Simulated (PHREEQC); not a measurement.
Part of a PHREEQC output (ion-association model, phreeqc.dat) (species under 1e-09 mol/kgw left out):

```
Initial solution 1.

-----------------------------Solution composition------------------------------

	Elements           Molality       Moles

	K                 1.000e-01   1.000e-01
	Si                1.400e-03   1.400e-03

----------------------------Description of solution----------------------------

                                       pH  =  12.868      Charge balance
                                       pe  =   4.000
    Specific Conductance (µS/cm,  25°C)  = 22277
                        Density (g/cm³)  =   1.00216
                               Volume (L)  =   1.00354
                        Activity of water  =   0.997
                 Ionic strength (mol/kgw)  =   1.007e-01
                       Mass of water (kg)  =   1.000e+00
                 Total alkalinity (eq/kg)  =   1.000e-01
                       Temperature (°C)  =  25.00
                  Electrical balance (eq)  =  -1.110e-16
 Percent error, 100*(Cat-|An|)/(Cat+|An|)  =  -0.00
                               Iterations  =  11
                                  Total H  = 1.111138e+02
                                  Total O  = 5.560972e+01

----------------------------Distribution of species----------------------------

                                               Log       Log       Log    mole V
   Species          Molality    Activity  Molality  Activity     Gamma  cm³/mol

   OH-             9.790e-02   7.451e-02    -1.009    -1.128    -0.119     -3.73
   H2O             5.551e+01   9.966e-01     1.744    -0.001     0.000     18.07
K             1.000e-01
   K+              1.000e-01   7.637e-02    -1.000    -1.117    -0.117      9.24
Si            1.400e-03
   H2SiO4-2        7.006e-04   2.699e-04    -3.155    -3.569    -0.414     (0)
   H3SiO4-         6.989e-04   5.373e-04    -3.156    -3.270    -0.114     28.24
   H4SiO4          4.820e-07   4.933e-07    -6.317    -6.307     0.010     52.08

------------------------------Saturation indices-------------------------------

  Phase               SI** log IAP   log K(298 K,   1 atm)

  Chalcedony       -2.75     -6.30   -3.55  SiO2
  H2(g)           -33.79    -36.89   -3.10  H2
  H2O(g)           -1.50     -0.00    1.50  H2O
  O2(g)           -15.72    -18.61   -2.89  O2
  Quartz           -2.32     -6.30   -3.98  SiO2
  SiO2(a)          -3.59     -6.30   -2.71  SiO2

**For a gas, SI = log10(fugacity). Fugacity = pressure * phi / 1 atm.
  For ideal gases, phi = 1.
```

### Question
What share of the Si does its main species hold, and what mean charge does dissolved Si carry?

### Answer
H2SiO4-2 holds 50 % of the Si; over all its species the charge per Si is -1.50.

No solid was allowed to form. Rows of some solids may be left out of the saturation table. The pe isn't typed and stays at its default of 4, so the indices of metals, sulfur and redox gases mean little.
